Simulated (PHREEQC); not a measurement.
Part of a PHREEQC output (ion-association model, wateq4f.dat) (species under 1e-09 mol/kgw left out):

```
Initial solution 1.

-----------------------------Solution composition------------------------------

	Elements           Molality       Moles

	Cl                3.301e-01   3.301e-01
	Fe(3)             1.100e-01   1.100e-01
	Mg                4.600e-05   4.600e-05

----------------------------Description of solution----------------------------

                                       pH  =   1.982      Charge balance
                                       pe  =   4.000
                        Activity of water  =   0.994
                 Ionic strength (mol/kgw)  =   4.373e-01
                       Mass of water (kg)  =   1.000e+00
                 Total alkalinity (eq/kg)  =  -2.200e-01
                       Temperature (°C)  =   5.50
                  Electrical balance (eq)  =  -7.129e-12
 Percent error, 100*(Cat-|An|)/(Cat+|An|)  =  -0.00
                               Iterations  =  30
                                  Total H  = 1.110394e+02
                                  Total O  = 5.551968e+01

----------------------------Distribution of species----------------------------

                                               Log       Log       Log    mole V
   Species          Molality    Activity  Molality  Activity     Gamma  cm³/mol

   H+              1.346e-02   1.042e-02    -1.871    -1.982    -0.111      0.00
   H2O             5.551e+01   9.937e-01     1.744    -0.003     0.000     18.02
Cl            3.301e-01
   Cl-             2.510e-01   1.659e-01    -0.600    -0.780    -0.180     (0)
   FeCl+2          4.104e-02   9.616e-03    -1.387    -2.017    -0.630     (0)
   FeCl2+          1.871e-02   1.380e-02    -1.728    -1.860    -0.132     (0)
   FeCl3           2.070e-04   2.289e-04    -3.684    -3.640     0.044     (0)
Fe(3)         1.100e-01
   FeCl+2          4.104e-02   9.616e-03    -1.387    -2.017    -0.630     (0)
   Fe+3            3.739e-02   3.720e-03    -1.427    -2.429    -1.002     (0)
   FeCl2+          1.871e-02   1.380e-02    -1.728    -1.860    -0.132     (0)
   Fe2(OH)2+4      3.711e-03   2.869e-05    -2.430    -4.542    -2.112     (0)
   FeOH+2          2.863e-03   6.708e-04    -2.543    -3.173    -0.630     (0)
   Fe3(OH)4+5      7.871e-04   3.947e-07    -3.104    -6.404    -3.300     (0)
   FeCl3           2.070e-04   2.289e-04    -3.684    -3.640     0.044     (0)
   Fe(OH)2+        1.361e-05   9.605e-06    -4.866    -5.018    -0.151     (0)
Mg            4.600e-05
   Mg+2            4.600e-05   1.416e-05    -4.337    -4.849    -0.512     (0)

------------------------------Saturation indices-------------------------------

  Phase               SI** log IAP   log K(278 K,   1 atm)

  Brucite         -19.12     -0.89   18.23  Mg(OH)2
  Fe(OH)2.7Cl.3     5.72      2.68   -3.04  Fe(OH)2.7Cl0.3
  Fe(OH)3(a)       -1.38      3.51    4.89  Fe(OH)3
  Goethite          3.77      3.51   -0.26  FeOOH
  H2(g)           -11.96    -15.02   -3.06  H2
  H2O(g)           -2.05     -0.00    2.05  H2O
  Hematite          9.45      7.03   -2.43  Fe2O3
  Maghemite         0.64      7.03    6.39  Fe2O3
  O2(g)           -66.35    -69.07   -2.72  O2

**For a gas, SI = log10(fugacity). Fugacity = pressure * phi / 1 atm.
  For ideal gases, phi = 1.
```

**Question.** What share of the Cl does its main species hold, and what mean charge does dissolved Cl carry?

**Answer.** Cl- holds 76 % of the Cl; over all its species the charge per Cl is -0.46.

Precipitation was switched off in this run. Examples of supersaturated solids here: Hematite (slow to form), Goethite (slow to form). Others may be too. Away from 25 °C the constants follow the database's enthalpies or fits; those with neither stay at their 25 °C values. Rows of some solids may be left out of the saturation table. The pe isn't typed and stays at its default of 4, so the indices of metals, sulfur and redox gases mean little. Solids whose constants lack an enthalpy keep their 25 °C log K in the table.
